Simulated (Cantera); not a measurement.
A freely propagating, adiabatic, planar premixed flame of 4.83 % CH₄, 5.31 % C₂H₆, 18.8 % O₂, 71.0 % N₂, unburnt at 550 K and 3.60 bar; mixture-averaged transport, grid criteria slope 0.08 and curve 0.16, no radiation.

Cantera simulation using GRI-Mech 3.0 (53 species, 325 reactions); the numbers are that mechanism's predictions, not measurements. Burning velocities carry a grid error of a few per cent, more on coarse grids.

Task: Predict: laminar burning velocity; thermal thickness; peak x(H₂O₂); peak x(O); peak x(CH₂CO).

Result: 
```json
{
 "laminar_burning_velocity": "38.5 cm/s",
 "thermal_thickness": "0.211 mm",
 "peak x(H₂O₂)": "0.000223",
 "peak x(O)": "6.55e-5",
 "peak x(CH₂CO)": "0.00154"
}
```
